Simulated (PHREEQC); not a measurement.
Acid mine or pickling water: speciation

Synthetic water in mg/kgw, 25 °C, pH 4.08, pe 12.8:

| constituent | mg/kgw |
|---|---|
| Na | 101 |
| K | 6.12 |
| Ca | 168 |
| Mg | 9.65 |
| Cl | 162 |
| S(6) as SO4 | 442 |
| Zn | 8.21 |
| Ba | 0.497 |
| Cu(2) | 1.79 |
| O(0) (dissolved oxygen) | 0.0514 |
| Fe(3) | 0.24 |

Valence states are taken as typed.

Equilibrium calculation in PHREEQC: ion-association model, phreeqc.dat.

No solid was allowed to form.

What ionic strength, specific conductance does the model give?

ionic strength 0.0196 mol/kgw; specific conductance 1420 µS/cm.

In which forms is Ca present?

Ca+2 82 %, CaSO4 18 % of the Ca.

The solution is supersaturated, for example in Barite, Jarosite-K, so a real one may precipitate; this is no full list.
